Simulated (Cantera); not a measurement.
Source: NASA polynomial tables (part measured, part estimated), evaluated in Cantera. Values are per mole of reaction as written; species without (g) are pure solids or liquids, kept so even where they would boil at 1 bar. VN, VO: taken at fixed stoichiometry.

3 V2O4 + 4 VN → 10 VO + 2 N2O(g), with ΔH° = 995.6 kJ and ΔS° = 371.2 J/K at 300 K.

Question: How far is the shortcut ΔG° ≈ ΔH°(300 K) − T·ΔS°(300 K) from the full temperature-dependent value at 575, 725, 875, 1025, 1175, 1325, 1475 K?

Answer: 
| T (K) | shortcut (kJ) | full (kJ) | difference (kJ) | difference in log10 K |
|---|---|---|---|---|
| 575 | 782.2 | 799.8 | -17.6 | 1.60 |
| 725 | 726.5 | 755.6 | -29.1 | 2.10 |
| 875 | 670.8 | 711.4 | -40.6 | 2.42 |
| 1025 | 615.1 | 667.0 | -51.9 | 2.64 |
| 1175 | 559.5 | 622.1 | -62.7 | 2.79 |
| 1325 | 503.8 | 576.7 | -73.0 | 2.88 |
| 1475 | 448.1 | 530.6 | -82.5 | 2.92 |
The shortcut ignores the heat-capacity change of the reaction.
